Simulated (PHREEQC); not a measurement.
PHREEQC input (Pitzer model, pitzer.dat):

```
SOLUTION 1
  temp 30
  units mmol/kgw
  pH 7 charge
  Si 2.4
  K 4.8
END
```

Output (species under 1e-08 mol/kgw left out):

```
Initial solution 1.

-----------------------------Solution composition------------------------------

	Elements           Molality       Moles

	K                 4.800e-03   4.800e-03
	Si                2.400e-03   2.400e-03

----------------------------Description of solution----------------------------

                                       pH  =  11.188      Charge balance
                                       pe  =   4.000
    Specific Conductance (µS/cm,  30°C)  = 885
                        Density (g/cm³)  =   0.99600
                               Volume (L)  =   1.00448
                        Activity of water  =   1.000
                 Ionic strength (mol/kgw)  =   4.842e-03
                       Mass of water (kg)  =   1.000e+00
                 Total alkalinity (eq/kg)  =   4.800e-03
                       Temperature (°C)  =  30.00
                  Electrical balance (eq)  =   6.105e-12
 Percent error, 100*(Cat-|An|)/(Cat+|An|)  =   0.00
                               Iterations  =  11
                         Gamma iterations  =   3
                      Osmotic coefficient  =   0.97547
                         Density of water  =   0.99564
                                  Total H  = 1.110221e+02
                                  Total O  = 5.551825e+01

----------------------------Distribution of species----------------------------

                                                    MacInnes  MacInnes
                                MacInnes       Log       Log       Log    mole V
   Species          Molality    Activity  Molality  Activity     Gamma  cm³/mol

   OH-             2.436e-03   2.263e-03    -2.613    -2.645    -0.032     -3.91
   H2O             5.551e+01   9.998e-01     1.744    -0.000     0.000     18.09
K             4.800e-03
   K+              4.800e-03   4.447e-03    -2.319    -2.352    -0.033      9.19
Si            2.400e-03
   H3SiO4-         2.280e-03   2.109e-03    -2.642    -2.676    -0.034     28.11
   H4SiO4          7.837e-05   7.839e-05    -4.106    -4.106     0.000     51.69
   H2SiO4-2        4.197e-05   3.033e-05    -4.377    -4.518    -0.141     (0)

------------------------------Saturation indices-------------------------------

  Phase               SI** log IAP   log K(303 K,   1 atm)

  Chalcedony       -0.61     -4.11   -3.49  SiO2
  H2O(g)           -1.38     -0.00    1.38  H2O
  Quartz           -0.20     -4.11   -3.91  SiO2
  SiO2(a)          -1.49     -4.11   -2.62  SiO2

**For a gas, SI = log10(fugacity). Fugacity = pressure * phi / 1 atm.
  For ideal gases, phi = 1.
```

This is a speciation only: nothing precipitates in the calculation. Rows of some solids may be left out of the saturation table. The pe isn't typed and stays at its default of 4, so the indices of metals, sulfur and redox gases mean little. The printed conductance leaves out ions that have no diffusion coefficient in the database.
